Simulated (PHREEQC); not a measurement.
Solution (25 °C): 0.0042 mol KH2PO4 and 0.00085 mol HCl per kg of water. It is in equilibrium with CO2 at log p = -3.4 (atm). Otherwise closed; pH follows from the charge balance.

The numbers come from PHREEQC with the ion-association model, phreeqc.dat.

```yaml
pH: 3.28
ionic_strength: 0.00477 mol/kgw
specific_conductance: 662 µS/cm
total_alkalinity: -0.850 meq/kg
```

| species | molality | activity | log γ |
|---|---|---|---|
| K+ | 0.00420 | 0.00390 | -0.033 |
| H2PO4- | 0.00392 | 0.00364 | -0.031 |
| Cl- | 0.000850 | 0.000789 | -0.032 |
| H+ | 0.000567 | 0.000530 | -0.029 |
| H3PO4 | 0.000284 | 0.000284 | 0.000 |
| CO2 | 1.35e-5 | 1.36e-5 | 0.000 |
| HPO4-2 | 5.71e-7 | 4.27e-7 | -0.127 |
| HCO3- | 1.22e-8 | 1.14e-8 | -0.031 |
| KHPO4- | 3.49e-9 | 3.24e-9 | -0.031 |

Precipitation was switched off in this run.
